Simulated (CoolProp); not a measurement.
The fluid at 240.23 K and 0.183 MPa expands adiabatically to 0.0176 MPa with isentropic efficiency 0.85. The same conditions are run with several fluids, on thermodynamics alone (safety and materials aside).

Model: reference Helmholtz-energy equation of state of each fluid (C2F6 (R116): Lemmon 2006; CHF3 (R23): Penoncello 2003; nitrogen: Span 2000), in CoolProp.

**Question.** Rank C2F6 (R116), CHF3 (R23), nitrogen by work (kJ/kg), highest first.

**Answer.** nitrogen (103), CHF3 (R23) (44.8), C2F6 (R116) (25.2)

| fluid | final temperature (K) | final phase | final density (kg/m³) |
|---|---|---|---|
| C2F6 (R116) | 197.8 | gas | 1.49 |
| CHF3 (R23) | 165.5 | two-phase, vapour fraction 0.992 | 0.916 |
| nitrogen | 140.4 | gas | 0.423 |
